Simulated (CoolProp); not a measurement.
A simple Rankine cycle with R1234ze(Z): condensing at 296.15 K, boiler at 0.882 MPa, turbine inlet 356.3 K, turbine efficiency 0.65, pump efficiency 0.8, no recuperator. Each further row changes one setting.

The numbers come from the reference Helmholtz-energy equation of state, Akasaka 2019 in CoolProp.

| case | thermal efficiency (%) | net work (kJ/kg) | heat in (kJ/kg) | turbine exit temperature (K) | volume ratio over the turbine |
|---|---|---|---|---|---|
| as stated | 9.0 | 22.0 | 245 | 313.7 | 5.59 |
| turbine inlet 376.3 K | 9.0 | 24.2 | 268 | 336.1 | 5.44 |
| condensing temperature 288.15 K | 10.1 | 25.8 | 255 | 308.0 | 7.42 |
| boiler pressure 0.617 MPa | 7.3 | 18.5 | 252 | 325.5 | 3.75 |
| turbine efficiency 0.55 | 7.5 | 18.5 | 245 | 317.6 | 5.67 |
